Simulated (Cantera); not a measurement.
A closed system holds: 1 mol C2F6, 0.94 mol F2, 0.074 mol H2, equilibrated at 2773 K and 750 Torr.

These are equilibrium values from Cantera (NASA tables, ideal gas, pure condensed phases), not measurements of a reactor. Candidate condensed phases: C, C6H6, C7H8, C8H18; 95 gas species. The feed counts by its element totals alone. The tables' values for C2F4 are old estimates; treat these amounts as uncertain. Gases not in the tables: C2F6 and larger saturated fluorocarbons. Rates play no part.

What is the equilibrium state?


| Item | Value |
|---|---|
| x(CF4) | 0.388 |
| x(F) | 0.340 |
| x(CF2) | 0.192 |
| x(HF) | 0.0455 |
| x(CF3) | 0.0323 |
| x(CF) | 0.00194 |
| x(F2) | 3.13e-5 |
| x(C2F4) | 1.96e-5 |
| x(C2F2) | 4.42e-6 |
| gas amount | 3.254 mol |
| log10 activity of C(graphite) (absent) | -1.08 |
